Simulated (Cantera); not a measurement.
Cantera run, input and output.

```python
import numpy as np
import cantera as ct

gas = ct.Solution("gri30.yaml")
gas.TPX = 1500, 83000, {'C2H4': 0.028, 'O2': 0.035, 'N2': 1}
reactor = ct.IdealGasConstPressureReactor(gas, energy="off", clone=False)
net = ct.ReactorNet([reactor])
net.rtol, net.atol = 1e-08, 1e-18
show = ['C2H4', 'O2', 'HCO', 'C2H', 'C2H6']
times = np.geomspace(5e-05, 60, 14)

steps = ct.SolutionArray(gas, extra=["t"])
rows = []
print(f"{'t/s':>10s}{'T/K':>9s}{'P/Pa':>11s}" + "".join(f"{s:>11s}" for s in show))
for t in times:
    while net.time < t:
        t_next = net.step()
        steps.append(gas.state, t=t_next)
    rows.append([np.interp(t, steps.t, y) for y in (steps.T, steps.P, *steps(*show).X.T)])
    print(f"{t:10.3e}{rows[-1][0]:9.1f}{rows[-1][1]:11.4g}" + "".join(f"{x:11.3e}" for x in rows[-1][2:]))
rate = np.gradient(steps.T, steps.t)
print("integrator steps:", len(steps.t))
if steps.T.max() > steps.T[0] + 200:
    print(f"time of steepest temperature rise: {steps.t[rate.argmax()]:.4e} s")
gas.TPX = 1500, 83000, {'C2H4': 0.028, 'O2': 0.035, 'N2': 1}
gas.equilibrate("TP")
print(f"equilibrium (TP): T = {gas.T:.1f} K  " + "  ".join(f"{s} {gas[s].X[0]:.3e}" for s in show))
```

Result:

```
       t/s      T/K       P/Pa       C2H4         O2        HCO        C2H       C2H6
 5.000e-05   1500.0    8.3e+04  2.629e-02  3.290e-02  4.034e-07  6.132e-11  3.273e-09
 1.468e-04   1500.0    8.3e+04  6.901e-03  1.364e-02  1.189e-05  7.118e-07  9.287e-05
 4.308e-04   1500.0    8.3e+04  1.222e-03  4.471e-03  8.019e-07  2.163e-07  5.749e-05
 1.264e-03   1500.0    8.3e+04  2.960e-04  1.615e-03  6.346e-08  6.640e-08  2.809e-05
 3.711e-03   1500.0    8.3e+04  1.259e-04  6.127e-04  7.688e-09  2.284e-08  1.214e-05
 1.089e-02   1500.0    8.3e+04  6.416e-05  2.197e-04  1.491e-09  8.693e-09  4.364e-06
 3.197e-02   1500.0    8.3e+04  3.906e-05  6.766e-05  4.442e-10  3.572e-09  1.321e-06
 9.384e-02   1500.0    8.3e+04  3.149e-05  1.428e-05  1.992e-10  1.798e-09  4.463e-07
 2.754e-01   1500.0    8.3e+04  3.073e-05  7.493e-07  1.495e-10  1.374e-09  2.823e-07
 8.084e-01   1500.0    8.3e+04  3.179e-05  2.372e-10  1.450e-10  1.296e-09  2.558e-07
 2.373e+00   1500.0    8.3e+04  3.254e-05  6.181e-13  1.442e-10  1.210e-09  2.330e-07
 6.965e+00   1500.0    8.3e+04  3.125e-05  5.483e-13  1.496e-10  1.077e-09  2.050e-07
 2.044e+01   1500.0    8.3e+04  2.716e-05  4.537e-13  1.650e-10  8.213e-10  1.464e-07
 6.000e+01   1500.0    8.3e+04  1.838e-05  3.347e-13  1.935e-10  4.546e-10  6.997e-08
integrator steps: 2354
equilibrium (TP): T = 1500.0 K  C2H4 3.506e-16  O2 1.952e-13  HCO 2.470e-10  C2H 6.475e-21  C2H6 1.044e-19
```

Cantera simulation using GRI-Mech 3.0 (53 species, 325 reactions); the numbers are that mechanism's predictions, not measurements. GRI-Mech 3.0 was tuned for natural gas; its chemistry of ethylene as a main component is partial and can be far from experiment. The temperature is held fixed by assumption; the heat of reaction is taken as removed at once.
